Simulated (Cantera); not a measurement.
Feed: 1 mol SiC, 0.35 mol H₂O, 2.2 mol H₂.

Equilibrium computed with Cantera from the NASA thermochemical tables; the gas is ideal and each condensed phase is pure. Candidate condensed phases: C, C₆H₆, C₇H₈, C₈H₁₈, H₂O, Si, SiC, SiO₂; 123 gas species. Mutual solubility and eutectic melting of coexisting phases are not modelled. The tables hold silica as quartz up to 1696 K and as liquid above; real silica turns to tridymite and cristobalite and melts near 1996 K. Gases not in the tables: Si(OH)₄. Rates play no part.

Question: What condenses at these points (T in °C, P in Pa): (1025, 2400); (825, 0.10); (1625, 0.10); (925, 18000); (1225, 18000); (1225, 0.10); (1725, 2400)?

Answer: 
```csv
T (°C),P in Pa,condensed phases,Si condensed (%)
1025,2400,C + SiC + SiO₂,100.0
825,0.10,SiC + SiO₂,99.3
1625,0.10,C,0.0
925,18000,C + SiC + SiO₂,100.0
1225,18000,SiC + SiO₂,99.9
1225,0.10,SiC,82.3
1725,2400,SiC,82.3
```
